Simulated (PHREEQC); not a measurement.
Part of a PHREEQC output (ion-association model, wateq4f.dat) (species under 1e-09 mol/kgw left out):

```
Initial solution 1.

-----------------------------Solution composition------------------------------

	Elements           Molality       Moles

	B                 6.600e-02   6.600e-02
	Cs                2.000e-03   2.000e-03
	Cu(2)             9.100e-03   9.100e-03
	N(5)              3.400e-04   3.400e-04
	S(6)              9.100e-03   9.100e-03

----------------------------Description of solution----------------------------

                                       pH  =   5.431      Charge balance
                                       pe  =   4.000
                        Activity of water  =   0.999
                 Ionic strength (mol/kgw)  =   2.633e-02
                       Mass of water (kg)  =   1.000e+00
                 Total alkalinity (eq/kg)  =   1.660e-03
                       Temperature (°C)  =  57.00
                  Electrical balance (eq)  =   7.405e-11
 Percent error, 100*(Cat-|An|)/(Cat+|An|)  =   0.00
                               Iterations  =   8
                                  Total H  = 1.112121e+02
                                  Total O  = 5.574328e+01

----------------------------Distribution of species----------------------------

                                               Log       Log       Log    mole V
   Species          Molality    Activity  Molality  Activity     Gamma  cm³/mol

   H+              4.244e-06   3.703e-06    -5.372    -5.431    -0.059      0.00
   OH-             2.524e-08   2.129e-08    -7.598    -7.672    -0.074     (0)
   H2O             5.551e+01   9.986e-01     1.744    -0.001     0.000     18.30
B             6.600e-02
   H3BO3           6.598e-02   6.638e-02    -1.181    -1.178     0.003     (0)
   H2BO3-          2.089e-05   1.748e-05    -4.680    -4.758    -0.078     (0)
Cs            2.000e-03
   Cs+             2.000e-03   1.697e-03    -2.699    -2.770    -0.071     (0)
Cu(2)         9.100e-03
   Cu+2            5.058e-03   2.743e-03    -2.296    -2.562    -0.266     (0)
   CuSO4           2.400e-03   2.414e-03    -2.620    -2.617     0.003     (0)
   Cu2(OH)2+2      8.148e-04   4.220e-04    -3.089    -3.375    -0.286     (0)
   CuOH+           8.738e-06   7.397e-06    -5.059    -5.131    -0.072     (0)
   Cu(OH)2         4.142e-06   4.167e-06    -5.383    -5.380     0.003     (0)
N(5)          3.400e-04
   NO3-            3.400e-04   2.856e-04    -3.469    -3.544    -0.076     (0)
S(6)          9.100e-03
   SO4-2           6.697e-03   3.530e-03    -2.174    -2.452    -0.278     (0)
   CuSO4           2.400e-03   2.414e-03    -2.620    -2.617     0.003     (0)
   HSO4-           3.253e-06   2.764e-06    -5.488    -5.558    -0.071     (0)

------------------------------Saturation indices-------------------------------

  Phase               SI** log IAP   log K(330 K,   1 atm)

  Antlerite         3.30     11.59    8.29  Cu3(OH)4SO4
  Brochantite       4.55     19.89   15.34  Cu4(OH)6SO4
  Chalcanthite     -2.48     -5.02   -2.54  CuSO4:5H2O
  Cu(OH)2           0.74      8.30    7.56  Cu(OH)2
  Cu2(OH)3NO3      -0.38      7.62    8.01  Cu2(OH)3NO3
  CuOCuSO4         -5.72      3.29    9.00  CuO:CuSO4
  CuSO4            -6.74     -5.01    1.72  CuSO4
  H2(g)           -18.86    -22.14   -3.27  H2
  H2O(g)           -0.76     -0.00    0.76  H2O
  Langite           5.91     19.89   13.98  Cu4(OH)6SO4:H2O
  O2(g)           -35.72    -38.78   -3.06  O2
  Tenorite          1.76      8.30    6.54  CuO

**For a gas, SI = log10(fugacity). Fugacity = pressure * phi / 1 atm.
  For ideal gases, phi = 1.
```

What share of the S does its main species hold, and what mean charge does dissolved S carry?

SO4-2 holds 74 % of the S; over all its species the charge per S is -1.47.

This is a speciation only: nothing precipitates in the calculation. Examples of supersaturated solids here: Cu(OH)2, Tenorite (slow to form). Others may be too. At this temperature some constants are extrapolated from 25 °C, and those without enthalpy data are left unchanged. Rows of some solids may be left out of the saturation table. The pe isn't typed and stays at its default of 4, so the indices of metals, sulfur and redox gases mean little. Solids whose constants lack an enthalpy keep their 25 °C log K in the table.
